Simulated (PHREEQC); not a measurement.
Part of a PHREEQC output (ion-association model, wateq4f.dat) (species under 1e-09 mol/kgw left out):

```
Initial solution 1.

-----------------------------Solution composition------------------------------

	Elements           Molality       Moles

	F                 6.797e-02   6.797e-02
	Si                4.500e-04   4.500e-04
	Tma               2.700e-04   2.700e-04

----------------------------Description of solution----------------------------

                                       pH  =   2.378      Charge balance
                                       pe  =   4.000
                        Activity of water  =   0.999
                 Ionic strength (mol/kgw)  =   5.247e-03
                       Mass of water (kg)  =   1.000e+00
                 Total alkalinity (eq/kg)  =  -6.770e-02
                       Temperature (°C)  =  85.00
                  Electrical balance (eq)  =  -5.681e-13
 Percent error, 100*(Cat-|An|)/(Cat+|An|)  =  -0.00
                               Iterations  =   9
                                  Total H  = 1.110783e+02
                                  Total O  = 5.550622e+01

----------------------------Distribution of species----------------------------

                                               Log       Log       Log    mole V
   Species          Molality    Activity  Molality  Activity     Gamma  cm³/mol

   H+              4.527e-03   4.183e-03    -2.344    -2.378    -0.034      0.00
   H2O             5.551e+01   9.988e-01     1.744    -0.001     0.000     18.60
F             6.797e-02
   HF              5.893e-02   5.900e-02    -1.230    -1.229     0.001     (0)
   F-              3.121e-03   2.855e-03    -2.506    -2.544    -0.039     (0)
   H2F2            8.353e-04   8.363e-04    -3.078    -3.078     0.001     (0)
   HF2-            7.765e-04   7.105e-04    -3.110    -3.148    -0.039     (0)
   SiF6-2          4.499e-04   3.191e-04    -3.347    -3.496    -0.149     (0)
Si            4.500e-04
   SiF6-2          4.499e-04   3.191e-04    -3.347    -3.496    -0.149     (0)
   H4SiO4          1.253e-07   1.255e-07    -6.902    -6.902     0.001     (0)
Tma           2.700e-04
   Tma+            2.700e-04   2.473e-04    -3.569    -3.607    -0.038     (0)

------------------------------Saturation indices-------------------------------

  Phase               SI** log IAP   log K(358 K,   1 atm)

  Chalcedony       -3.93     -6.90   -2.97  SiO2
  Cristobalite     -3.99     -6.90   -2.91  SiO2
  H2(g)           -12.76    -16.12   -3.37  H2
  H2O(g)           -0.22     -0.00    0.22  H2O
  O2(g)           -40.91    -44.02   -3.11  O2
  Quartz           -3.66     -6.90   -3.24  SiO2
  Silicagel        -4.43     -6.90   -2.47  SiO2
  SiO2(a)          -4.60     -6.90   -2.30  SiO2

**For a gas, SI = log10(fugacity). Fugacity = pressure * phi / 1 atm.
  For ideal gases, phi = 1.
```

Problem. What share of the F does its main species hold, and what mean charge does dissolved F carry?

Solution. HF holds 87 % of the F; over all its species the charge per F is -0.07.

No solid was allowed to form. (CH3)4N+ isn't in the database: it is added as a free cation with an ion size of 4 Å. Constants without temperature data keep their 25 °C values here. SiF6-2 is the database's only silicon fluoride. Rows of some solids may be left out of the saturation table. The pe isn't typed and stays at its default of 4, so the indices of metals, sulfur and redox gases mean little. Solids whose constants lack an enthalpy keep their 25 °C log K in the table.
